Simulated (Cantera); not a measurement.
An isothermal, constant-pressure homogeneous reactor starts with C2H4 : O2 : N2 = 0.0073 : 0.012 : 1 (molar parts), at 1298 K and 975 Torr.

Model: GRI-Mech 3.0 (53 species, 325 reactions), integrated in Cantera. GRI-Mech 3.0 was tuned for natural gas; its chemistry of ethylene as a main component is partial and can be far from experiment.

x: mole fraction; the columns are a selection and need not sum to one.

| t (s) | x C2H4 | x O2 | x NO | x H | x CO2 |
|---|---|---|---|---|---|
| 5.00e-5 | 0.00716 | 0.0118 | <1e-12 | 1.95e-10 | <1e-12 |
| 0.000148 | 0.00716 | 0.0118 | <1e-12 | 2.22e-8 | 1.60e-12 |
| 0.000439 | 0.00428 | 0.00895 | ? | 0.000105 | 0.000151 |
| 0.00130 | 0.00136 | 0.00451 | ? | 4.15e-5 | 0.000648 |
| 0.00385 | 0.000414 | 0.00221 | 8.87e-8 | 2.51e-5 | 0.00107 |
| 0.0114 | 0.000138 | 0.000977 | 8.29e-8 | 1.15e-5 | 0.00141 |
| 0.0338 | 6.34e-5 | 0.000407 | ? | 4.74e-6 | 0.00165 |
| 0.100 | 3.19e-5 | 0.000159 | ? | 1.89e-6 | 0.00183 |
| 0.296 | 1.62e-5 | 5.77e-5 | ? | 7.41e-7 | 0.00199 |
| 0.877 | 9.45e-6 | 1.87e-5 | ? | 2.91e-7 | 0.00215 |
| 2.60 | 7.30e-6 | 4.94e-6 | ? | 1.25e-7 | 0.00231 |
| 7.70 | 7.03e-6 | 6.66e-7 | ? | 7.73e-8 | 0.00252 |
| 22.8 | 7.44e-6 | 5.69e-9 | ? | 7.29e-8 | 0.00292 |
| 67.5 | 8.19e-6 | <1e-12 | ? | 7.69e-8 | 0.00361 |
| 200 | 8.59e-6 | <1e-12 | 2.08e-10 | 8.00e-8 | 0.00415 |

Task: Fill in the missing entries.

Result: 
- 0.000439, x NO: 3.02e-8
- 0.00130, x NO: 7.35e-8
- 0.0338, x NO: 6.33e-8
- 0.100, x NO: 4.64e-8
- 0.296, x NO: 3.63e-8
- 0.877, x NO: 3.05e-8
- 2.60, x NO: 2.65e-8
- 7.70, x NO: 2.20e-8
- 22.8, x NO: 1.43e-8
- 67.5, x NO: 3.89e-9
